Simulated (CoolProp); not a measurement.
Vapour-liquid equilibrium of R125 (1) + CF3OCH3 (HFE-143m) (2) at 313 K; x and y are mole fractions of (1).

Values from CoolProp's multi-fluid Helmholtz-energy mixture model, Lemmon 2005 and Akasaka 2012; pair parameters Bell 2016.

```tsv
x	bubble pressure (kPa)	y at the bubble point	dew pressure at overall composition x (kPa)	liquid density (mol/L)
0.05	913.4	0.087	893.4	10.35
0.125	984.9	0.205	935.4	10.29
0.2	1059	0.311	981.6	10.22
0.275	1136	0.407	1033	10.15
0.35	1215	0.493	1089	10.07
0.425	1297	0.570	1152	9.988
0.5	1381	0.641	1223	9.898
0.575	1467	0.706	1302	9.802
0.65	1555	0.765	1392	9.698
0.725	1645	0.821	1494	9.585
0.8	1738	0.873	1610	9.463
0.875	1834	0.922	1742	9.329
0.95	1933	0.969	1892	9.184
```

No azeotrope shows between x = 0.05 and 0.95.

The pair parameters rest on a limited set of measurements; away from them the model extrapolates.
